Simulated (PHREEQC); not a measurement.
PHREEQC input (ion-association model, wateq4f.dat):

```
SOLUTION 1
  temp 25
  units mol/kgw
  pH 7 charge
  Cl 0.107
  Na 0.011
  Mg 0.034
END
```

Output (species under 1e-08 mol/kgw left out):

```
Initial solution 1.

-----------------------------Solution composition------------------------------

	Elements           Molality       Moles

	Cl                1.070e-01   1.070e-01
	Mg                3.400e-02   3.400e-02
	Na                1.100e-02   1.100e-02

----------------------------Description of solution----------------------------

                                       pH  =   1.644      Charge balance
                                       pe  =   4.000
                        Activity of water  =   0.997
                 Ionic strength (mol/kgw)  =   1.410e-01
                       Mass of water (kg)  =   1.000e+00
                 Total alkalinity (eq/kg)  =  -2.800e-02
                       Temperature (°C)  =  25.00
                  Electrical balance (eq)  =   4.427e-10
 Percent error, 100*(Cat-|An|)/(Cat+|An|)  =   0.00
                               Iterations  =   8
                                  Total H  = 1.110404e+02
                                  Total O  = 5.550622e+01

----------------------------Distribution of species----------------------------

                                               Log       Log       Log    mole V
   Species          Molality    Activity  Molality  Activity     Gamma  cm³/mol

   H+              2.800e-02   2.272e-02    -1.553    -1.644    -0.091      0.00
   H2O             5.551e+01   9.969e-01     1.744    -0.001     0.000     18.07
Cl            1.070e-01
   Cl-             1.070e-01   7.902e-02    -0.971    -1.102    -0.132     (0)
Mg            3.400e-02
   Mg+2            3.400e-02   1.268e-02    -1.469    -1.897    -0.428     (0)
Na            1.100e-02
   Na+             1.100e-02   8.389e-03    -1.959    -2.076    -0.118     (0)

------------------------------Saturation indices-------------------------------

  Phase               SI** log IAP   log K(298 K,   1 atm)

  Brucite         -15.45      1.39   16.84  Mg(OH)2
  H2(g)           -11.29    -14.44   -3.15  H2
  H2O(g)           -1.51     -0.00    1.51  H2O
  Halite           -4.76     -3.18    1.58  NaCl
  O2(g)           -60.62    -63.51   -2.89  O2

**For a gas, SI = log10(fugacity). Fugacity = pressure * phi / 1 atm.
  For ideal gases, phi = 1.
```

This is a speciation only: nothing precipitates in the calculation. Rows of some solids may be left out of the saturation table. The pe isn't typed and stays at its default of 4, so the indices of metals, sulfur and redox gases mean little.
